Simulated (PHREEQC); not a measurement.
Part of a PHREEQC output (ion-association model, wateq4f.dat) (species under 1e-09 mol/kgw left out):

```
Initial solution 1.

-----------------------------Solution composition------------------------------

	Elements           Molality       Moles

	Cl                1.300e-02   1.300e-02
	F                 1.686e-01   1.686e-01
	K                 8.600e-03   8.600e-03
	Si                1.300e-05   1.300e-05

----------------------------Description of solution----------------------------

                                       pH  =   1.927      Charge balance
                                       pe  =   4.000
                        Activity of water  =   0.997
                 Ionic strength (mol/kgw)  =   2.198e-02
                       Mass of water (kg)  =   1.000e+00
                 Total alkalinity (eq/kg)  =  -1.730e-01
                       Temperature (°C)  =  35.00
                  Electrical balance (eq)  =  -1.384e-15
 Percent error, 100*(Cat-|An|)/(Cat+|An|)  =  -0.00
                               Iterations  =  19
                                  Total H  = 1.111854e+02
                                  Total O  = 5.550622e+01

----------------------------Distribution of species----------------------------

                                               Log       Log       Log    mole V
   Species          Molality    Activity  Molality  Activity     Gamma  cm³/mol

   H+              1.337e-02   1.182e-02    -1.874    -1.927    -0.053      0.00
   H2O             5.551e+01   9.970e-01     1.744    -0.001     0.000     18.12
Cl            1.300e-02
   Cl-             1.300e-02   1.118e-02    -1.886    -1.951    -0.065     (0)
F             1.686e-01
   HF              1.116e-01   1.122e-01    -0.952    -0.950     0.002     (0)
   H2F2            2.259e-02   2.270e-02    -1.646    -1.644     0.002     (0)
   F-              6.126e-03   5.266e-03    -2.213    -2.279    -0.066     (0)
   HF2-            2.815e-03   2.420e-03    -2.551    -2.616    -0.066     (0)
   SiF6-2          1.300e-05   7.355e-06    -4.886    -5.133    -0.247     (0)
K             8.600e-03
   K+              8.600e-03   7.398e-03    -2.066    -2.131    -0.065     (0)
Si            1.300e-05
   SiF6-2          1.300e-05   7.355e-06    -4.886    -5.133    -0.247     (0)

------------------------------Saturation indices-------------------------------

  Phase               SI** log IAP   log K(308 K,   1 atm)

  Chalcedony      -10.11    -13.55   -3.44  SiO2
  Cristobalite    -10.09    -13.55   -3.46  SiO2
  H2(g)           -11.85    -15.05   -3.19  H2
  H2O(g)           -1.26     -0.00    1.26  H2O
  O2(g)           -56.21    -59.17   -2.96  O2
  Quartz           -9.71    -13.55   -3.84  SiO2
  Silicagel       -10.64    -13.55   -2.91  SiO2
  SiO2(a)         -10.92    -13.55   -2.63  SiO2

**For a gas, SI = log10(fugacity). Fugacity = pressure * phi / 1 atm.
  For ideal gases, phi = 1.
```

**Question.** What share of the F does its main species hold, and what mean charge does dissolved F carry?

**Answer.** HF holds 66 % of the F; over all its species the charge per F is -0.05.

This is a speciation only: nothing precipitates in the calculation. wateq4f.dat counts part of the HF as a dimer, H2F2, which phreeqc.dat doesn't know; its constant is uncertain. SiF6-2 is the database's only silicon fluoride. Rows of some solids may be left out of the saturation table. The pe isn't typed and stays at its default of 4, so the indices of metals, sulfur and redox gases mean little. Solids whose constants lack an enthalpy keep their 25 °C log K in the table.
